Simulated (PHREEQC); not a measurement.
3.2 g of hydrous ferric oxide (600 m²/g; 0.2 weak and 0.005 strong sites per Fe, Dzombak-Morel constants, diffuse double layer) in 1 kg of water with 0.001 mol/kgw of an inert sodium salt and 7.9e-05 mol PbCl2 and 1.5e-05 mol NaH2PO4, at 25 °C; the pH is set by adding NaOH or the inert anion's acid. Oxygen is held at 0.21 atm. No CO2 enters from the air. Precipitation was switched off in this run.

Model: ion-association model, wateq4f.dat, run in PHREEQC.

```csv
pH,Pb sorbed (%),P sorbed (%),surface charge σ (C/m²),surface potential ψ (mV)
3,18.2,100.0,0.295,218
3.5,58.7,100.0,0.222,213
4,89.5,100.0,0.153,201
4.5,98.3,100.0,0.099,186
5,99.8,100.0,0.061,167
5.5,100.0,100.0,0.036,144
6,100.0,100.0,0.021,119
6.5,100.0,100.0,0.012,93
7,100.0,100.0,0.006,65
7.5,100.0,100.0,0.003,36
8,100.0,100.0,0.001,7
8.5,100.0,99.6,-0.002,-22
9,100.0,96.7,-0.005,-50
```

H3PO4, which wateq4f.dat lacks, is added to it with the constant of phreeqc.dat. The database has no phosphate complexes of Pb. The oxide is taken as insoluble; below pH 4 it would dissolve.
